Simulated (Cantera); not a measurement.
**Dilute partial oxidation**

A perfectly stirred reactor is fed with 2.13 % C2H4, 0.873 % O2, 97.0 % N2, equivalence ratio 7.3, at 1.00 bar; it is held at 1300 K, and followed from long to short residence time.

Cantera simulation using GRI-Mech 3.0 (53 species, 325 reactions); the numbers are that mechanism's predictions, not measurements. GRI-Mech 3.0 was tuned for natural gas; its chemistry of ethylene as a main component is partial and can be far from experiment. GRI-Mech 3.0 stops at C3 and has no aromatics, soot or wall deposition, so with more carbon than oxygen in the feed, carbon stays in small species such as C2H2 where larger ones or solid carbon would form.

```
τ (s)     x C2H4      x O2    x C2H    x C2H6     x NO     x CH3     x CO2
-------  -------  --------  -------  --------  -------  --------  --------
0.86     0.00165  0.000305  1.03e-9   1.85e-5  1.23e-9   8.92e-6  0.000551
0.22     0.00262  0.000540  1.93e-9   3.40e-5  2.50e-9   1.61e-5  0.000471
0.059    0.00433  0.000899  3.50e-9   6.10e-5  4.72e-9   2.84e-5  0.000433
0.015    0.00716   0.00148  6.42e-9  0.000108  8.59e-9   5.05e-5  0.000401
0.0040    0.0105   0.00241  1.13e-8  0.000167  1.39e-8   8.51e-5  0.000339
0.0010    0.0140   0.00392  1.88e-8  0.000198  1.78e-8  0.000135  0.000225
0.00027   0.0169   0.00573  2.36e-8  0.000151  1.47e-8  0.000176  0.000111
```
x: mole fraction; the columns are a selection and need not sum to one.
